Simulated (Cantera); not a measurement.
# Equilibrium for carbon deposition, reforming and gasification: CH4 + CO2 + N2

Charge: 1 mol CH4, 1.5 mol CO2, 19 mol N2, equilibrated at 383 Torr.

These are equilibrium values from Cantera (NASA tables, ideal gas, pure condensed phases), not measurements of a reactor. Candidate condensed phases: C, C6H6, C7H8, C8H18, H2O; 169 gas species. Ions and electrons are included (thermal ionisation). The numbers say what is thermodynamically allowed, not how fast it happens.

From 2727 °C to 4727 °C nothing is condensed. The main C-bearing gas is CO throughout.

```csv
T (°C),x N2,x H,x CO,x H2,x N,x O,x H2O
2727,0.785,0.0478,0.100,0.0468,1.73e-5,0.00218,0.0102
3227,0.749,0.114,0.0980,0.0191,0.000268,0.0113,0.00117
3727,0.733,0.145,0.0965,0.00423,0.00213,0.0163,4.21e-5
4227,0.722,0.151,0.0957,0.000974,0.0107,0.0178,1.93e-6
4727,0.696,0.150,0.0928,0.000278,0.0387,0.0194,1.53e-7
```
x: gas mole fraction; nothing condenses.
